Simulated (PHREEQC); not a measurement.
PHREEQC input (ion-association model, wateq4f.dat):

```
SOLUTION 1
  temp 25
  units mol/kgw
  pH 7 charge
  Cl 0.14
  S(6) 0.0953
  Al 0.06
  Ni 0.0053
END
```

Output (species under 1e-08 mol/kgw left out):

```
Initial solution 1.

-----------------------------Solution composition------------------------------

	Elements           Molality       Moles

	Al                6.000e-02   6.000e-02
	Cl                1.400e-01   1.400e-01
	Ni                5.300e-03   5.300e-03
	S(6)              9.530e-02   9.530e-02

----------------------------Description of solution----------------------------

                                       pH  =   1.099      Charge balance
                                       pe  =   4.000
                        Activity of water  =   0.994
                 Ionic strength (mol/kgw)  =   2.872e-01
                       Mass of water (kg)  =   1.000e+00
                 Total alkalinity (eq/kg)  =  -1.400e-01
                       Temperature (°C)  =  25.00
                  Electrical balance (eq)  =  -3.282e-13
 Percent error, 100*(Cat-|An|)/(Cat+|An|)  =  -0.00
                               Iterations  =  13
                                  Total H  = 1.111524e+02
                                  Total O  = 5.588742e+01

----------------------------Distribution of species----------------------------

                                               Log       Log       Log    mole V
   Species          Molality    Activity  Molality  Activity     Gamma  cm³/mol

   H+              1.017e-01   7.969e-02    -0.993    -1.099    -0.106      0.00
   H2O             5.551e+01   9.939e-01     1.744    -0.003     0.000     18.07
Al            6.000e-02
   AlSO4+          3.516e-02   2.475e-02    -1.454    -1.606    -0.153     (0)
   Al+3            2.043e-02   2.282e-03    -1.690    -2.642    -0.952     (0)
   Al(SO4)2-       3.812e-03   2.683e-03    -2.419    -2.571    -0.153     (0)
   AlHSO4+2        6.008e-04   1.748e-04    -3.221    -3.757    -0.536     (0)
   AlOH+2          1.028e-06   2.828e-07    -5.988    -6.549    -0.561     (0)
Cl            1.400e-01
   Cl-             1.394e-01   9.540e-02    -0.856    -1.020    -0.165     (0)
   NiCl+           3.872e-04   2.844e-04    -3.412    -3.546    -0.134     (0)
   NiCl2           9.219e-05   9.849e-05    -4.035    -4.007     0.029     (0)
Ni            5.300e-03
   Ni+2            4.078e-03   1.187e-03    -2.390    -2.926    -0.536     (0)
   NiSO4           7.426e-04   7.934e-04    -3.129    -3.101     0.029     (0)
   NiCl+           3.872e-04   2.844e-04    -3.412    -3.546    -0.134     (0)
   NiCl2           9.219e-05   9.849e-05    -4.035    -4.007     0.029     (0)
   Ni(SO4)2-2      5.020e-07   1.461e-07    -6.299    -6.835    -0.536     (0)
S(6)          9.530e-02
   HSO4-           3.774e-02   2.656e-02    -1.423    -1.576    -0.153     (0)
   AlSO4+          3.516e-02   2.475e-02    -1.454    -1.606    -0.153     (0)
   SO4-2           1.343e-02   3.429e-03    -1.872    -2.465    -0.593     (0)
   Al(SO4)2-       3.812e-03   2.683e-03    -2.419    -2.571    -0.153     (0)
   NiSO4           7.426e-04   7.934e-04    -3.129    -3.101     0.029     (0)
   AlHSO4+2        6.008e-04   1.748e-04    -3.221    -3.757    -0.536     (0)
   Ni(SO4)2-2      5.020e-07   1.461e-07    -6.299    -6.835    -0.536     (0)

------------------------------Saturation indices-------------------------------

  Phase               SI** log IAP   log K(298 K,   1 atm)

  Al(OH)3(a)      -10.15      0.65   10.80  Al(OH)3
  Basaluminite    -24.77     -2.07   22.70  Al4(OH)10SO4
  Boehmite         -7.94      0.65    8.58  AlOOH
  Bunsenite       -13.18     -0.73   12.45  NiO
  Diaspore         -6.23      0.65    6.88  AlOOH
  Gibbsite         -7.46      0.65    8.11  Al(OH)3
  H2(g)           -10.20    -13.35   -3.15  H2
  H2O(g)           -1.51     -0.00    1.51  H2O
  Jurbanite        -0.78     -4.01   -3.23  AlOHSO4
  Morenosite       -3.05     -5.41   -2.36  NiSO4:7H2O
  Ni(OH)2         -11.53     -0.73   10.80  Ni(OH)2
  Ni4(OH)6SO4     -39.59     -7.59   32.00  Ni4(OH)6SO4
  O2(g)           -62.80    -65.69   -2.89  O2
  Retgersite       -3.37     -5.41   -2.04  NiSO4:6H2O

**For a gas, SI = log10(fugacity). Fugacity = pressure * phi / 1 atm.
  For ideal gases, phi = 1.
```

This is a speciation only: nothing precipitates in the calculation. Rows of some solids may be left out of the saturation table. The pe isn't typed and stays at its default of 4, so the indices of metals, sulfur and redox gases mean little.
